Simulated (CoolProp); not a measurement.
CHF3 (R23) at 450.31 K and 9.33 MPa is throttled through a valve to 3.96 MPa with no heat exchange. Each further row changes one setting.

Values from CoolProp's reference Helmholtz-energy equation of state, Penoncello 2003.

| case | temperature change (K) | final phase | final density (kg/m³) |
|---|---|---|---|
| as stated | ___ | gas | 84.0 |
| outlet pressure 1.19 MPa | ___ | gas | ___ |
| outlet pressure 5.15 MPa | ___ | ___ | 110 |

Some entries are withheld; supply them.


- as stated, temperature change (K): -20.6
- outlet pressure 1.19 MPa, temperature change (K): -33.5
- outlet pressure 1.19 MPa, final density (kg/m³): 24.7
- outlet pressure 5.15 MPa, temperature change (K): -15.5
- outlet pressure 5.15 MPa, final phase: supercritical
